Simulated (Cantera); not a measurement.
An isothermal, constant-pressure homogeneous reactor starts with C2H4 : O2 : N2 = 0.0052 : 0.0025 : 1 (molar parts), at 1398 K and 1000000 Pa.

Computed with Cantera and GRI-Mech 3.0 (53 species, 325 reactions). GRI-Mech 3.0 was tuned for natural gas; its chemistry of ethylene as a main component is partial and can be far from experiment. GRI-Mech 3.0 stops at C3 and has no aromatics, soot or wall deposition, so with more carbon than oxygen in the feed, carbon stays in small species such as C2H2 where larger ones or solid carbon would form.

One state of this run: x C2H4 = 0.000788; x O2 = 0.000181; x CH3 = 3.40e-6; x NO = 1.93e-8; x CH2O = 3.28e-6; x HCN = 2.74e-7; x C2H = 7.67e-10. x: mole fraction; the columns are a selection and need not sum to one.

**Question.** Which value of t (s) does it belong to?
(A) 0.00535
(B) 5.00e-6
(C) 1.20e-5
(D) 6.84e-5

**Answer.** A, 0.00535
